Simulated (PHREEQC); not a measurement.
Model water analysis in mmol/kgw, 25 °C, pH 2.66, pe 9.3:

```tsv
constituent	mmol/kgw
Na	2.45
K	0.0808
Ca	1.39
Mg	0.154
Cl	0.517
S(6)	4.81
O(0) (counted as O atoms)	0.0871
Mn(2)	0.00261
B	0.0013
Li	0.00666
Cu(2)	0.114
Ba	0.013
```

Valence states are taken as typed.

All values are PHREEQC results (ion-association model, phreeqc.dat), not measurements.

**Question.** Give the saturation index SI = log(IAP/K) of Barite (BaSO4), Gypsum (CaSO4:2H2O), before anything precipitates. Which could form?

**Answer.** Barite +1.89; Gypsum -1.19. Supersaturated: Barite. (pH 2.66.)

A positive SI says that a solid can form, not how fast.
